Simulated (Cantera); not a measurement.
Feed: 1 mol CCl₄, 0.37 mol HCl, at 1852 °C and 0.140 bar.

Cantera equilibrium calculation (NASA polynomials, part measured and part estimated; ideal gas, pure solids and liquids). Candidate condensed phases: C, C₆H₆, C₇H₈, C₈H₁₈; 91 gas species. Rates play no part.

Base state: Cl 0.836, HCl 0.0909, Cl₂ 0.0730, C₂Cl₂ 0.000101, CCl₂ 1.02e-5 (mole fractions); condensed: C(graphite).

Q: What changes in the equilibrium state with this change: CCl₄ replaced by CH₃Cl?

A: 
```tsv
species	before	after
HCl	0.0909	0.568
H₂	5.99e-7	0.419
H	7.51e-6	0.00628
Cl	0.836	0.00625
Cl₂	0.0730	4.09e-6
C₂H₂ (acetylene)	1.00e-9	0.000701
C₂Cl₂	0.000101	5.66e-9
CCl₂	1.02e-5	<1e-9
C(graphite), mol	0.999	0.997
```
